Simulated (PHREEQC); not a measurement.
Dissolve 0.0019 mol H2SO4 and 0.0021 mol CuSO4 per kg of water at 25 °C. Closed to the air; pH follows from the charge balance.

The numbers come from PHREEQC with the ion-association model, wateq4f.dat.

### Question
Give the saturation index SI = log(IAP/K) of Chalcanthite (CuSO4:5H2O), Tenorite (CuO), before anything precipitates. Which could form?

### Answer
Chalcanthite -3.03; Tenorite -5.50. All of them are undersaturated. (pH 2.54.)

A positive SI says that a solid can form, not how fast.
